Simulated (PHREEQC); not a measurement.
Part of a PHREEQC output (ion-association model, phreeqc.dat) (species under 1e-09 mol/kgw left out):

```
Initial solution 1.

-----------------------------Solution composition------------------------------

	Elements           Molality       Moles

	K                 7.000e-03   7.000e-03
	Na                2.400e-02   2.400e-02
	Si                3.500e-03   3.500e-03

----------------------------Description of solution----------------------------

                                       pH  =  12.348      Charge balance
                                       pe  =   4.000
    Specific Conductance (µS/cm,  25°C)  = 6257
                        Density (g/cm³)  =   0.99864
                               Volume (L)  =   1.00297
                        Activity of water  =   0.999
                 Ionic strength (mol/kgw)  =   3.168e-02
                       Mass of water (kg)  =   1.000e+00
                 Total alkalinity (eq/kg)  =   3.100e-02
                       Temperature (°C)  =  25.00
                  Electrical balance (eq)  =  -2.438e-11
 Percent error, 100*(Cat-|An|)/(Cat+|An|)  =  -0.00
                               Iterations  =   9
                                  Total H  = 1.110491e+02
                                  Total O  = 5.554704e+01

----------------------------Distribution of species----------------------------

                                               Log       Log       Log    mole V
   Species          Molality    Activity  Molality  Activity     Gamma  cm³/mol

   OH-             2.683e-02   2.255e-02    -1.571    -1.647    -0.075     -3.94
   H2O             5.551e+01   9.990e-01     1.744    -0.000     0.000     18.07
K             7.000e-03
   K+              7.000e-03   5.891e-03    -2.155    -2.230    -0.075      9.13
Na            2.400e-02
   Na+             2.400e-02   2.039e-02    -1.620    -1.690    -0.071     -1.27
Si            3.500e-03
   H3SiO4-         2.813e-03   2.374e-03    -2.551    -2.624    -0.074     28.11
   H2SiO4-2        6.802e-04   3.603e-04    -3.167    -3.443    -0.276     (0)
   H4SiO4          7.167e-06   7.219e-06    -5.145    -5.142     0.003     52.08

------------------------------Saturation indices-------------------------------

  Phase               SI** log IAP   log K(298 K,   1 atm)

  Chalcedony       -1.59     -5.14   -3.55  SiO2
  H2(g)           -32.75    -35.85   -3.10  H2
  H2O(g)           -1.50     -0.00    1.50  H2O
  O2(g)           -17.79    -20.69   -2.89  O2
  Quartz           -1.16     -5.14   -3.98  SiO2
  SiO2(a)          -2.43     -5.14   -2.71  SiO2

**For a gas, SI = log10(fugacity). Fugacity = pressure * phi / 1 atm.
  For ideal gases, phi = 1.
```

**Question.** What share of the Si does its main species hold, and what mean charge does dissolved Si carry?

**Answer.** H3SiO4- holds 80 % of the Si; over all its species the charge per Si is -1.19.

Precipitation was switched off in this run. Rows of some solids may be left out of the saturation table. The pe isn't typed and stays at its default of 4, so the indices of metals, sulfur and redox gases mean little. The printed conductance leaves out ions that have no diffusion coefficient in the database.
